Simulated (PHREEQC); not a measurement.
Acid mine or pickling water: an equilibrium model

Model water analysis in mg/kgw, 20 °C, pH 2.92, pe 9.3:

| constituent | mg/kgw |
|---|---|
| Na | 3260 |
| K | 382 |
| Ca | 618 |
| Mg | 206 |
| Cl | 1390 |
| S(6) as SO4 | 7900 |
| Ba | 5.5 |
| Mn(2) | 18 |

Cl is adjusted to close the charge balance.
Valence states are taken as typed.

Equilibrium calculation in PHREEQC: ion-association model, phreeqc.dat.

No solid was allowed to form.

Estimate the ionic strength, density, specific conductance.

ionic strength 0.238 mol/kgw; density 1.010 g/cm³; specific conductance 13400 µS/cm.

In which forms is K present?

K+ 91 %, KSO4- 8.9 % of the K.

Saturation is exceeded, for instance for Barite, Gypsum; the values hold only as long as no solid forms.
